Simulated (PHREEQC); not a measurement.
Part of a PHREEQC output (ion-association model, wateq4f.dat) (species under 1e-09 mol/kgw left out):

```
Initial solution 1.

-----------------------------Solution composition------------------------------

	Elements           Molality       Moles

	F                 9.440e-02   9.440e-02
	Na                1.400e-03   1.400e-03
	S(6)              4.000e-03   4.000e-03
	Si                1.200e-06   1.200e-06

----------------------------Description of solution----------------------------

                                       pH  =   2.093      Charge balance
                                       pe  =   4.000
                        Activity of water  =   0.998
                 Ionic strength (mol/kgw)  =   1.196e-02
                       Mass of water (kg)  =   1.000e+00
                 Total alkalinity (eq/kg)  =  -1.010e-01
                       Temperature (°C)  =  65.00
                  Electrical balance (eq)  =  -2.500e-15
 Percent error, 100*(Cat-|An|)/(Cat+|An|)  =  -0.00
                               Iterations  =  13
                                  Total H  = 1.111134e+02
                                  Total O  = 5.552222e+01

----------------------------Distribution of species----------------------------

                                               Log       Log       Log    mole V
   Species          Molality    Activity  Molality  Activity     Gamma  cm³/mol

   H+              8.971e-03   8.081e-03    -2.047    -2.093    -0.045      0.00
   H2O             5.551e+01   9.982e-01     1.744    -0.001     0.000     18.37
F             9.440e-02
   HF              8.106e-02   8.129e-02    -1.091    -1.090     0.001     (0)
   H2F2            3.661e-03   3.671e-03    -2.436    -2.435     0.001     (0)
   F-              3.503e-03   3.097e-03    -2.456    -2.509    -0.053     (0)
   HF2-            1.251e-03   1.106e-03    -2.903    -2.956    -0.053     (0)
   NaF             2.192e-06   2.198e-06    -5.659    -5.658     0.001     (0)
   SiF6-2          1.200e-06   7.501e-07    -5.921    -6.125    -0.204     (0)
Na            1.400e-03
   Na+             1.389e-03   1.233e-03    -2.857    -2.909    -0.052     (0)
   NaSO4-          8.689e-06   7.737e-06    -5.061    -5.111    -0.050     (0)
   NaF             2.192e-06   2.198e-06    -5.659    -5.658     0.001     (0)
S(6)          4.000e-03
   HSO4-           2.388e-03   2.119e-03    -2.622    -2.674    -0.052     (0)
   SO4-2           1.603e-03   1.001e-03    -2.795    -3.000    -0.205     (0)
   NaSO4-          8.689e-06   7.737e-06    -5.061    -5.111    -0.050     (0)
Si            1.200e-06
   SiF6-2          1.200e-06   7.501e-07    -5.921    -6.125    -0.204     (0)

------------------------------Saturation indices-------------------------------

  Phase               SI** log IAP   log K(338 K,   1 atm)

  Chalcedony       -8.33    -11.47   -3.14  SiO2
  Cristobalite     -8.36    -11.47   -3.11  SiO2
  H2(g)           -12.19    -15.49   -3.30  H2
  H2O(g)           -0.60     -0.00    0.60  H2O
  Mirabilite       -9.36     -8.83    0.53  Na2SO4:10H2O
  O2(g)           -46.95    -50.02   -3.08  O2
  Quartz           -8.01    -11.47   -3.46  SiO2
  Silicagel        -8.84    -11.47   -2.63  SiO2
  SiO2(a)          -9.05    -11.47   -2.42  SiO2
  Thenardite       -8.59     -8.82   -0.23  Na2SO4

**For a gas, SI = log10(fugacity). Fugacity = pressure * phi / 1 atm.
  For ideal gases, phi = 1.
```

Task: What share of the S does its main species hold, and what mean charge does dissolved S carry?

Result: HSO4- holds 60 % of the S; over all its species the charge per S is -1.40.

Precipitation was switched off in this run. wateq4f.dat counts part of the HF as a dimer, H2F2, which phreeqc.dat doesn't know; its constant is uncertain. Away from 25 °C the constants follow the database's enthalpies or fits; those with neither stay at their 25 °C values. SiF6-2 is the database's only silicon fluoride. Rows of some solids may be left out of the saturation table. The pe isn't typed and stays at its default of 4, so the indices of metals, sulfur and redox gases mean little. Solids whose constants lack an enthalpy keep their 25 °C log K in the table.
